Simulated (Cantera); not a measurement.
Reactions in the system N-O-V

Standard-state values (1 bar) from the NASA 1993 polynomials, evaluated with Cantera. Values are per mole of reaction as written; species without (g) are pure solids or liquids, kept so even where they would boil at 1 bar. VN, VO: taken at fixed stoichiometry.

N₂(g) + 6 VO → 2 VN + 2 V₂O₃

| T (K) | ΔH° (kJ) | ΔS° (J/K) | ΔG° (kJ) | log10 K | condensed phases |
|---|---|---|---|---|---|
| 300 | -281.2 | -155.2 | -234.7 | 40.86 | VO(s), VN(s), V₂O₃(s) |
| 1900 | -302.3 | -173.5 | 27.4 | -0.75 | VO(s), VN(s), V₂O₃(s) |
| 1950 | -303.5 | -174.1 | 36.1 | -0.97 | VO(s), VN(s), V₂O₃(s) |
| 2000 | -304.7 | -174.8 | 44.8 | -1.17 | VO(s), VN(s), V₂O₃(s) |
| 2050 | -305.9 | -175.3 | 53.6 | -1.36 | VO(s), VN(s), V₂O₃(s) |
| 2100 | -630.3 | -332.6 | 68.2 | -1.70 | VO(l), VN(s), V₂O₃(s) |
| 2150 | -627.1 | -331.1 | 84.8 | -2.06 | VO(l), VN(s), V₂O₃(s) |
| 2200 | -623.6 | -329.5 | 101.3 | -2.40 | VO(l), VN(s), V₂O₃(s) |
| 2250 | -620.0 | -327.9 | 117.7 | -2.73 | VO(l), VN(s), V₂O₃(s) |

7 O(g) + 2 VN → V₂O₃ + 2 NO₂(g)

```tsv
T (K)	ΔH° (kJ)	ΔS° (J/K)	ΔG° (kJ)	log10 K
300	-2460.4	-623.8	-2273.3	395.81
1900	-2477.2	-658.2	-1226.7	33.72
1950	-2476.7	-657.9	-1193.8	31.98
2000	-2476.1	-657.6	-1160.9	30.32
2050	-2475.5	-657.3	-1128.0	28.74
2100	-2474.8	-657.0	-1095.1	27.24
2150	-2474.0	-656.6	-1062.3	25.81
2200	-2473.2	-656.2	-1029.5	24.44
2250	-2472.3	-655.8	-996.7	23.14
```
